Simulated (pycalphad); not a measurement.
CALPHAD calculation (pycalphad, COST 507 light-alloy database (1999)), 1 atm. The data set is of 1999 and partly superseded. Amounts are mole fractions of atoms. Kinetics are ignored, which matters at the lower temperatures.

### Question
Give the equilibrium state of Mg-10.21Si-0.56Cu (at.%) at 850 K.

### Answer
HCP_A3, fraction 0.625, with <0.01 Si, 0.03 Cu at.%; MG2SI, fraction 0.303, with 33.3 Si, no Cu at.%; LIQUID, fraction 0.072, with 1.7 Si, 7.5 Cu at.%.

### Question
Give the equilibrium state of Mg-10.21Si-0.56Cu (at.%) at 400 K.

### Answer
```
T = 400.00 K, P = 101325 Pa, N = 1 mol of atoms
G = -19372 J/mol, H = -4323 J/mol, S = 37.62 J/(mol K)  (SER reference)
chemical potentials (J/mol): Mg -13466, Si -69772, Cu -41524
phase             fraction      x(Mg)      x(Si)      x(Cu)
HCP_A3              0.6769     1.0000    2.9e-13   3.09e-07
MG2SI               0.3063     0.6667     0.3333       none
CUMG2               0.0168     0.6667       none     0.3333
```

Database names, with the compositions (at.%) that they take in these runs: MG2SI: Mg 67 Si 33; CUMG2: Mg 67 Cu 33. HCP_A3 is hcp. An entry "none" or "no" means that the model of the phase leaves that element out.
